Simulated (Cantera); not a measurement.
Standard-state values (1 bar) from the NASA 1993 polynomials, evaluated with Cantera. Values are per mole of reaction as written; species without (g) are pure solids or liquids, kept so even where they would boil at 1 bar.

Cr₂N + O(g) = NO(g) + 2 Cr, with ΔH° = -32.4 kJ and ΔS° = 31.9 J/K at 300 K.

### Question
How far is the shortcut ΔG° ≈ ΔH°(300 K) − T·ΔS°(300 K) from the full temperature-dependent value at 473, 673, 873, 1073, 1273 K?

### Answer
```csv
T (K),shortcut (kJ),full (kJ),difference (kJ),difference in log10 K
473,-47.5,-47.0,-0.5,0.06
673,-53.9,-51.6,-2.3,0.18
873,-60.3,-55.4,-4.9,0.29
1073,-66.7,-58.5,-8.2,0.40
1273,-73.0,-61.1,-11.9,0.49
```
The shortcut ignores the heat-capacity change of the reaction.
